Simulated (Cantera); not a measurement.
Formation from one mole of Cl2

Cantera with NASA thermochemical tables; ideal gases at 1 bar, condensed phases pure. Values are per mole of reaction as written; species without (g) are pure solids or liquids, kept so even where they would boil at 1 bar.

2 K + Cl2(g) ⇌ 2 KCl

```tsv
T (K)	ΔH° (kJ)	ΔS° (J/K)	ΔG° (kJ)	log10 K
350	-877.7	-199.9	-807.7	120.54
375	-877.5	-199.5	-802.7	111.81
400	-877.3	-199.0	-797.7	104.17
425	-877.1	-198.5	-792.7	97.43
450	-876.9	-198.0	-787.8	91.44
475	-876.6	-197.4	-782.8	86.08
500	-876.3	-196.8	-777.9	81.27
525	-876.0	-196.2	-773.0	76.91
550	-875.7	-195.6	-768.1	72.95
```

Ca + Cl2(g) ⇌ CaCl2

```
T (K)  ΔH° (kJ)  ΔS° (J/K)  ΔG° (kJ)  log10 K
-----  --------  ---------  --------  -------
350      -795.1     -158.9    -739.5   110.36
375      -794.8     -157.9    -735.6   102.46
400      -794.5     -157.1    -731.6    95.54
425      -794.1     -156.3    -727.7    89.44
450      -793.8     -155.6    -723.8    84.02
475      -793.5     -154.9    -719.9    79.17
500      -793.2     -154.2    -716.1    74.81
525      -792.9     -153.6    -712.2    70.86
550      -792.6     -153.1    -708.4    67.27
```

0.5 Si + Cl2(g) ⇌ 0.5 SiCl4(g)

| T (K) | ΔH° (kJ) | ΔS° (J/K) | ΔG° (kJ) | log10 K |
|---|---|---|---|---|
| 350 | -331.3 | -66.8 | -307.9 | 45.96 |
| 375 | -331.3 | -66.6 | -306.3 | 42.66 |
| 400 | -331.2 | -66.5 | -304.6 | 39.78 |
| 425 | -331.2 | -66.4 | -302.9 | 37.23 |
| 450 | -331.1 | -66.3 | -301.3 | 34.97 |
| 475 | -331.1 | -66.2 | -299.6 | 32.95 |
| 500 | -331.0 | -66.1 | -298.0 | 31.13 |
| 525 | -330.9 | -66.0 | -296.3 | 29.48 |
| 550 | -330.9 | -65.8 | -294.7 | 27.98 |

2 Li + Cl2(g) ⇌ 2 LiCl(g)

```tsv
T (K)	ΔH° (kJ)	ΔS° (J/K)	ΔG° (kJ)	log10 K	condensed phases
350	-392.4	141.7	-441.9	65.95	Li(s)
375	-392.8	140.3	-445.5	62.05	Li(s)
400	-393.3	139.0	-448.9	58.63	Li(s)
425	-393.9	137.7	-452.4	55.60	Li(s)
450	-394.5	136.4	-455.8	52.91	Li(s)
475	-401.1	121.8	-459.0	50.47	Li(l)
500	-401.7	120.5	-462.0	48.26	Li(l)
525	-402.3	119.3	-465.0	46.26	Li(l)
550	-402.9	118.2	-467.9	44.44	Li(l)
```
